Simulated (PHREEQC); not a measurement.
Dissolve 0.028 mol/kgw KHCO3, 0.0018 mol/kgw Na2CO3 and 0.0053 mol/kgw NaCl at 55 °C. Closed to the air; pH follows from the charge balance.

The numbers come from PHREEQC with the ion-association model, phreeqc.dat.

Each row changes one thing in this solution. This is a speciation only: nothing precipitates in the calculation.

```
case                                             pH  ionic strength (mol/kgw)  HCO3- (mol/kgw)  Na+ (mol/kgw)  CO3-2 (mol/kgw)  NaCO3- (mol/kgw)  SI of Sylvite (KCl)  SI of Halite (NaCl)
---------------------------------------------  ----  ------------------------  ---------------  -------------  ---------------  ----------------  -------------------  -------------------
as made                                        8.64                    0.0378           0.0278        0.00839          0.00143          0.000434                -5.03                -6.11
NaCl from 0.0053 to 0.0106 mol/kgw             8.58                    0.0428           0.0277         0.0135          0.00128          0.000603                -4.74                -5.61
KHCO3 from 0.028 to 0.014 mol/kgw              8.93                    0.0237           0.0140        0.00841          0.00131          0.000446                -5.31                -6.08
KHCO3 replaced by K2HPO4 at the same molality  9.72                    0.0920         0.000922        0.00857         0.000706          0.000169                -4.81                -6.16
NaCl from 0.0053 to 0.00053 mol/kgw            8.70                    0.0335           0.0278        0.00386          0.00161          0.000232                -6.03                -7.44
```

Constants without temperature data keep their 25 °C values here.
